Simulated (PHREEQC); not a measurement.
PHREEQC input (ion-association model, phreeqc.dat):

```
SOLUTION 1
  temp 5
  units mol/kgw
  pH 7 charge
  B 0.0057
END
```

Output:

```
Initial solution 1.

-----------------------------Solution composition------------------------------

	Elements           Molality       Moles

	B                 5.700e-03   5.700e-03

----------------------------Description of solution----------------------------

                                       pH  =   5.827      Charge balance
                                       pe  =   4.000
    Specific Conductance (µS/cm,   5°C)  = 0
                        Density (g/cm³)  =   1.00010
                               Volume (L)  =   1.00025
                        Activity of water  =   1.000
                 Ionic strength (mol/kgw)  =   1.492e-06
                       Mass of water (kg)  =   1.000e+00
                 Total alkalinity (eq/kg)  =  -6.053e-20
                       Temperature (°C)  =   5.00
                  Electrical balance (eq)  =   6.053e-20
 Percent error, 100*(Cat-|An|)/(Cat+|An|)  =   0.00
                               Iterations  =   6
                                  Total H  = 1.110295e+02
                                  Total O  = 5.552332e+01

----------------------------Distribution of species----------------------------

                                               Log       Log       Log    mole V
   Species          Molality    Activity  Molality  Activity     Gamma  cm³/mol

   H+              1.492e-06   1.490e-06    -5.826    -5.827    -0.001      0.00
   OH-             1.253e-09   1.251e-09    -8.902    -8.903    -0.001     -5.54
   H2O             5.551e+01   9.999e-01     1.744    -0.000     0.000     18.02
B             5.700e-03
   H3BO3           5.699e-03   5.699e-03    -2.244    -2.244     0.000     37.15
   H2BO3-          1.491e-06   1.488e-06    -5.827    -5.827    -0.001     (0)
H(0)          3.890e-23
   H2              1.945e-23   1.945e-23   -22.711   -22.711     0.000     28.63
O(0)          0.000e+00
   O2              0.000e+00   0.000e+00   -53.877   -53.877     0.000     28.29

------------------------------Saturation indices-------------------------------

  Phase               SI** log IAP   log K(278 K,   1 atm)

  H2(g)           -19.68    -22.71   -3.03  H2
  H2O(g)           -2.06     -0.00    2.06  H2O
  O2(g)           -51.16    -53.88   -2.71  O2

**For a gas, SI = log10(fugacity). Fugacity = pressure * phi / 1 atm.
  For ideal gases, phi = 1.
```

Precipitation was switched off in this run. Away from 25 °C the constants follow the database's enthalpies or fits; those with neither stay at their 25 °C values. Rows of some solids may be left out of the saturation table. The pe isn't typed and stays at its default of 4, so the indices of metals, sulfur and redox gases mean little. The printed conductance leaves out ions that have no diffusion coefficient in the database. Solids whose constants lack an enthalpy keep their 25 °C log K in the table.
